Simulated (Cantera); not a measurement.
A perfectly stirred reactor is fed with C2H6 : O2 : N2 = 0.0081 : 0.0025 : 1 (molar parts), equivalence ratio 11, at 3750 Torr; it is held at 1598 K, and followed from long to short residence time.

Model: GRI-Mech 3.0 (53 species, 325 reactions), integrated in Cantera. GRI-Mech 3.0 stops at C3 and has no aromatics, soot or wall deposition, so with more carbon than oxygen in the feed, carbon stays in small species such as C2H2 where larger ones or solid carbon would form.

x: mole fraction; the columns are a selection and need not sum to one.

```csv
τ (s),x C2H6,x O2,x C2H4,x NO,x C2H2,x CO,x OH
6.5,(withheld),3.13e-6,4.74e-5,1.94e-9,0.00543,0.00354,9.39e-9
2.8,(withheld),7.24e-6,4.72e-5,2.49e-9,0.00546,0.00304,1.42e-8
1.2,(withheld),1.64e-5,5.02e-5,3.22e-9,0.00541,0.00265,1.98e-8
0.54,(withheld),3.37e-5,5.97e-5,4.32e-9,0.00529,0.00240,2.59e-8
0.24,(withheld),6.52e-5,8.15e-5,6.12e-9,0.00513,0.00225,3.42e-8
0.10,(withheld),0.000121,0.000127,9.07e-9,0.00499,0.00215,4.80e-8
0.046,(withheld),0.000191,0.000197,1.28e-8,0.00491,0.00207,6.76e-8
0.020,(withheld),0.000292,0.000315,1.81e-8,0.00484,0.00199,1.02e-7
0.0088,(withheld),0.000420,0.000494,2.50e-8,0.00476,0.00190,1.59e-7
```

### Question
Fill in the missing entries.

### Answer

- 6.5, x C2H6: 5.85e-7
- 2.8, x C2H6: 1.27e-6
- 1.2, x C2H6: 2.77e-6
- 0.54, x C2H6: 5.64e-6
- 0.24, x C2H6: 1.12e-5
- 0.10, x C2H6: 2.26e-5
- 0.046, x C2H6: 4.03e-5
- 0.020, x C2H6: 7.20e-5
- 0.0088, x C2H6: 0.000124
